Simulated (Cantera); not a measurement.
A perfectly stirred reactor is fed with 1.48 % C₂H₆, 0.222 % O₂, 92.3 % N₂, 6.00 % H₂, at 10.0 bar; it is held at 1525 K, and followed from long to short residence time.

Detailed kinetics in Cantera: GRI-Mech 3.0 (53 species, 325 reactions). GRI-Mech 3.0 stops at C3 and has no aromatics, soot or wall deposition, so with more carbon than oxygen in the feed, carbon stays in small species such as C2H2 where larger ones or solid carbon would form.

Question: Predict: x(C₂H₆) at τ = 14.0 s; x(O₂) at τ = 14.0 s; x(CH₂O) at τ = 14.0 s; x(C₂H₆) at τ = 0.160 s; x(O₂) at τ = 0.160 s; x(HO₂) at τ = 0.160 s; x(CH₂O) at τ = 0.160 s.

Answer: 
```
Quantity                  Value
----------------------  -------
x(C₂H₆) at τ = 14.0 s   5.91e-6
x(O₂) at τ = 14.0 s     8.01e-7
x(CH₂O) at τ = 14.0 s   6.91e-9
x(C₂H₆) at τ = 0.160 s  3.01e-5
x(O₂) at τ = 0.160 s    4.50e-5
x(HO₂) at τ = 0.160 s   2.20e-8
x(CH₂O) at τ = 0.160 s  2.94e-7
```
